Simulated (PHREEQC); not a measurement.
Make-up at 25 °C: 0.0074 mol/kgw H2SiF6. It is in equilibrium with CO2 at log p = -3.5 (atm). Otherwise closed; pH follows from the charge balance.

Equilibrium calculation in PHREEQC: ion-association model, wateq4f.dat.

Task: Give the saturation index SI = log(IAP/K) of Chalcedony (SiO2), SiO2(a) (SiO2), Quartz (SiO2), before anything precipitates. Which could form?

Result: Chalcedony +0.43; SiO2(a) -0.41; Quartz +0.86. Supersaturated: Chalcedony, Quartz. (pH 1.92.)

SiF6-2 is the database's only silicon fluoride.
